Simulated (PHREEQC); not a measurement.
Model water analysis in mg/L, 20 °C, pH 5.85, pe 11.4: Na 15.3; K 1.31; Ca 0.14; Mg 1.89; Cl 4.49; S(6) as SO4 18.5; Alkalinity as HCO3 19.7; Ba 2.75; O(0) (dissolved oxygen) 0.00874; Pb 0.0593; Br 0.0954.

Na is adjusted to close the charge balance.
Valence states are taken as typed.

Model: ion-association model, phreeqc.dat, run in PHREEQC.

Each row changes one thing in this solution. No solid was allowed to form.

```tsv
case	CO2 (mol/kgw)	HCO3- (mol/kgw)	MgSO4 (mol/kgw)	NaSO4- (mol/kgw)	MgHCO3+ (mol/kgw)	Pb+2 (mol/kgw)	SI of Anglesite (PbSO4)	SI of Pb(OH)2 (Pb(OH)2)
as made	0.00106	0.000324	2.18e-6	4.72e-7	2.42e-7	1.97e-7	-2.74	-3.40
pH from 5.85 to 5.5 at the same alkalinity	0.00239	0.000326	2.17e-6	4.72e-7	2.43e-7	2.08e-7	-2.72	-4.07
temperature from 20 to 70 °C at the same typed pH	0.000893	0.000324	6.11e-6	6.03e-7	3.34e-7	1.84e-7	-3.03	-1.91
pH from 5.85 to 6.85 at the same alkalinity	0.000106	0.000322	2.18e-6	4.72e-7	2.41e-7	1.02e-7	-3.03	-1.68
Alkalinity from 19.7 to 59.1 mg/L	0.00315	0.000968	2.02e-6	9.46e-7	6.96e-7	1.35e-7	-2.94	-3.58
```

Species that the database lacks are ignored. Some of these states are supersaturated (in Barite, for instance). Constants without temperature data keep their 25 °C values here.
